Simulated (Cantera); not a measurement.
Mixture: C2H4 : O2 : N2 = 1 : 1.88 : 4.88 (molar parts), equivalence ratio 1.6, at 5.33 atm, adiabatic and at constant volume. Ignition delay is the time to a rise of 400 K.

Computed with Cantera and GRI-Mech 3.0 (53 species, 325 reactions). GRI-Mech 3.0 was tuned for natural gas; its chemistry of ethylene as a main component is partial and can be far from experiment.

**Question.** At T0 = 1475 K, what is the delay, and which 5 reactions control it most (d ln τ / d ln k, from doubling and halving each rate constant)?

**Answer.** The delay is 7.16 µs.
```csv
reaction,d ln τ / d ln k,faster rate
C2H3 + O2 <=> CH2CHO + O,-0.86,shortens it
C2H4 + O <=> CH2CHO + H,-0.65,shortens it
C2H3 + O2 <=> CH2O + HCO,0.64,lengthens it
C2H4 + O <=> CH3 + HCO,0.60,lengthens it
H + O2 <=> O + OH,-0.52,shortens it
```
